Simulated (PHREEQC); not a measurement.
Consider water at 25 °C with 6 mmol/kgw K2SiO3 and 6.6 mmol/kgw MgSO4. Closed to the air; pH follows from the charge balance.

All values are PHREEQC results (Pitzer model, pitzer.dat), not measurements.

This is a speciation only: nothing precipitates in the calculation.

Problem. Order these Si species by the share of Si that they hold, largest first: H3SiO4-, H2SiO4-2, H4SiO4.

Solution. H3SiO4- (94 %), H2SiO4-2 (4.1 %), H4SiO4 (1.5 %)

The pH is 11.55 and the ionic strength 0.0357 mol/kgw. The solution is supersaturated, for example in Brucite, so a real one may precipitate; this is no full list.
